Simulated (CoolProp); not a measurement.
A single-stage vapour-compression cycle with CHF3 (R23): evaporating at 199.15 K (dew point), condensing at 265.15 K (bubble point), superheat 10 K, subcooling 5 K, compressor efficiency 0.75, no pressure losses. Each further row changes one setting.

Values from CoolProp's reference Helmholtz-energy equation of state, Penoncello 2003.

```tsv
case	cooling COP	pressure ratio	discharge temperature (K)	refrigerating effect (kJ/kg)	volumetric capacity (kJ/m³)
as stated	?	12.7	361.3	156	1040
evaporating temperature 204.15 K	?	9.81	351.4	158	?
condensing temperature 260.15 K	1.76	11.0	?	164	1090
subcooling 10 K	?	12.7	361.3	164	1090
superheat 20 K	1.55	12.7	?	?	1030
compressor efficiency 0.65	?	12.7	378.3	156	1040
```

### Question
What belongs in the gaps?

### Answer

- as stated, cooling COP: 1.56
- evaporating temperature 204.15 K, cooling COP: 1.78
- evaporating temperature 204.15 K, volumetric capacity (kJ/m³): 1340
- condensing temperature 260.15 K, discharge temperature (K): 351.7
- subcooling 10 K, cooling COP: 1.64
- superheat 20 K, discharge temperature (K): 374.8
- superheat 20 K, refrigerating effect (kJ/kg): 163
- compressor efficiency 0.65, cooling COP: 1.35
